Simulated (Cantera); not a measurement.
# Premixed flame

A freely propagating, adiabatic, planar premixed flame of 7.12 % CH4, 0.996 % C2H6, 19.3 % O2, 72.6 % N2, unburnt at 675 K and 1.70 bar; mixture-averaged transport, grid criteria slope 0.08 and curve 0.16, no radiation.

Model: GRI-Mech 3.0 (53 species, 325 reactions), integrated in Cantera. Burning velocities carry a grid error of a few per cent, more on coarse grids.

```csv
z (mm),T (K),u (m/s),x CH4,x C2H6,x O2,x H2O2,x H2O,x CH2O
-0.604,675,1.41,0.0711,0.00996,0.193,2.58e-8,4.91e-5,2.03e-7
-0.403,678,1.42,0.0708,0.00994,0.192,4.04e-7,0.000543,4.34e-6
-0.302,685,1.44,0.0702,0.00990,0.191,1.59e-6,0.00183,2.02e-5
-0.201,730,1.54,0.0674,0.00968,0.187,8.50e-6,0.00846,0.000151
-0.101,1050,2.25,0.0504,0.00720,0.159,3.04e-5,0.0450,0.00111
-0.0504,1433,3.11,0.0292,0.00311,0.121,1.67e-5,0.0848,0.00141
0,1810,3.96,0.00751,0.000191,0.0747,1.85e-6,0.125,0.000767
0.0504,1973,4.31,0.000604,6.66e-7,0.0474,5.50e-7,0.142,0.000125
0.101,2025,4.41,2.55e-5,<1e-8,0.0375,4.19e-7,0.146,6.67e-6
0.201,2087,4.52,8.78e-8,<1e-8,0.0318,3.50e-7,0.147,2.60e-8
0.403,2166,4.66,<1e-8,<1e-8,0.0282,2.72e-7,0.150,<1e-8
0.806,2250,4.82,<1e-8,<1e-8,0.0251,2.09e-7,0.156,<1e-8
1.61,2321,4.94,<1e-8,<1e-8,0.0223,1.74e-7,0.160,<1e-8
```
x: mole fraction of selected species; z is measured from the peak of heat release.

```
Item                         Value
------------------------  --------
laminar burning velocity  141 cm/s
thermal thickness         0.201 mm
peak x(H2O2)               3.08e-5
peak x(CH2O)               0.00143
grid points                    141
```
